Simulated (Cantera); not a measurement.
Cantera with NASA thermochemical tables; ideal gases at 1 bar, condensed phases pure. Values are per mole of reaction as written; species without (g) are pure solids or liquids, kept so even where they would boil at 1 bar.

Question: Between 423 and 573 K, where is each reaction favourable under standard conditions?
- 2 B + 6 NH₄Cl = 12 H₂(g) + 2 BCl₃(g) + 3 N₂(g)

Answer: 
- 2 B + 6 NH₄Cl = 12 H₂(g) + 2 BCl₃(g) + 3 N₂(g): ΔG° is 176 kJ at 423 K and -137 kJ at 573 K; it changes sign between 498 and 523 K. ΔH° is 1048 kJ and ΔS° 2068 J/K at 573 K.
